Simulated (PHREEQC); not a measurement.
## Acid mine or pickling water: an equilibrium model

Model water analysis in mmol/kgw, 70 °C, pH 2.26:

```
constituent  mmol/kgw
-----------  --------
Na                120
K                3.39
Ca              0.409
Mg               4.63
Cl               42.8
S(6)               49
Mn(2)            1.58
Sr               3.98
```

Valence states are taken as typed.

The numbers come from PHREEQC with the Pitzer model, pitzer.dat.

Each row changes one thing in this solution. This is a speciation only: nothing precipitates in the calculation.

```
case                                               ionic strength (mol/kgw)  SO4-2 (mol/kgw)  HSO4- (mol/kgw)  SI of Gypsum (CaSO4:2H2O)  SI of Celestite (SrSO4)
-------------------------------------------------  ------------------------  ---------------  ---------------  -------------------------  -----------------------
as made                                                               0.178           0.0306           0.0184                      -1.57                    +1.59
S(6) from 49 to 24.5 mmol/kgw                                         0.143           0.0149          0.00956                      -1.75                    +1.42
Cl from 42.8 to 85.6 mmol/kgw                                         0.201           0.0314           0.0176                      -1.59                    +1.58
temperature from 70 to 55 °C at the same typed pH                     0.185           0.0352           0.0138                      -1.56                    +1.58
all concentrations times 3 at the same typed pH                       0.551            0.107           0.0400                      -1.06                    +2.11
```

Some of these states are supersaturated (in Celestite, for instance). Away from 25 °C the constants follow the database's enthalpies or fits; those with neither stay at their 25 °C values.
